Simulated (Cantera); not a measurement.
What does this Cantera script print?

```python
import numpy as np
import cantera as ct

gas_names = """
    O2 F2
""".split()
cond_names = """
    Ca(L) CaF2(L) CaO(s)
""".split()


# ... load() reads the species with a 1 bar reference pressure and builds the phases ...
species = {s.name: s for s in load("nasa_gas.yaml", gas_names) + load("nasa_condensed.yaml", cond_names)}
T = 1800
g = {n: (s.thermo.h(T) - T * s.thermo.s(T)) / (ct.gas_constant * T * np.log(10)) for n, s in species.items()}
valid = cond_names  # the entries whose range holds T


def stable(la, lb):
    # potentials (over RT ln 10) of the two non-metals from log10 p(O2) and log10 p(F2) in bar
    mu = {}
    mu["O"] = (g["O2"] + la) / 2
    mu["F"] = (g["F2"] + lb) / 2
    cost = {}
    for n in valid:
        c = species[n].composition
        cost[n] = (g[n] - sum(c.get(e, 0) * m for e, m in mu.items())) / c["Ca"]
    return min(cost, key=cost.get)


results = []
for lb in [1, -0.9, -2.8, -4.8, -6.7, -8.6, -10.5, -12.5, -14.4, -16.3, -18.2, -20.2, -22.1, -24]:
    row = [stable(la, lb) for la in [-12, -11.5, -10.9, -10.4, -9.8, -9.3, -8.7, -8.2, -7.6, -7.1, -6.5, -6, -5.5, -4.9, -4.4, -3.8, -3.3, -2.7, -2.2, -1.6, -1.1, -0.5, 0]]
    results.append(row)
    print(f"{lb:6.1f}  " + " ".join(f"{valid.index(n):x}" for n in row))
print("key: " + ", ".join(f"{i:x} {n}" for i, n in enumerate(valid)))
```

It prints:

```
   1.0  1 1 1 1 1 1 1 1 1 1 1 1 1 1 1 1 1 1 1 1 1 1 1
  -0.9  1 1 1 1 1 1 1 1 1 1 1 1 1 1 1 1 1 1 1 1 1 1 1
  -2.8  1 1 1 1 1 1 1 1 1 1 1 1 1 1 1 1 1 1 1 1 1 1 1
  -4.8  1 1 1 1 1 1 1 1 1 1 1 1 1 1 1 1 1 1 1 1 1 1 1
  -6.7  1 1 1 1 1 1 1 1 1 1 1 1 1 1 1 1 1 1 1 1 1 1 1
  -8.6  1 1 1 1 1 1 1 1 1 1 1 1 1 1 1 1 1 1 1 1 1 1 1
 -10.5  1 1 1 1 1 1 1 1 1 1 1 1 1 1 1 1 1 1 1 1 1 1 1
 -12.5  1 1 1 1 1 1 1 1 1 1 1 1 1 1 1 1 1 1 1 1 1 1 1
 -14.4  1 1 1 1 1 1 1 1 1 1 1 1 1 1 1 1 1 1 1 1 1 1 2
 -16.3  1 1 1 1 1 1 1 1 1 1 1 1 1 1 1 2 2 2 2 2 2 2 2
 -18.2  1 1 1 1 1 1 1 1 2 2 2 2 2 2 2 2 2 2 2 2 2 2 2
 -20.2  1 2 2 2 2 2 2 2 2 2 2 2 2 2 2 2 2 2 2 2 2 2 2
 -22.1  2 2 2 2 2 2 2 2 2 2 2 2 2 2 2 2 2 2 2 2 2 2 2
 -24.0  2 2 2 2 2 2 2 2 2 2 2 2 2 2 2 2 2 2 2 2 2 2 2
key: 0 Ca(L), 1 CaF2(L), 2 CaO(s)
```

Standard-state values (1 bar) from the NASA 1993 polynomials, evaluated with Cantera. Not in the tables: oxide halides. Part of the grid cannot be reached: there another gas would pass 10 bar, or a non-metal would condense.
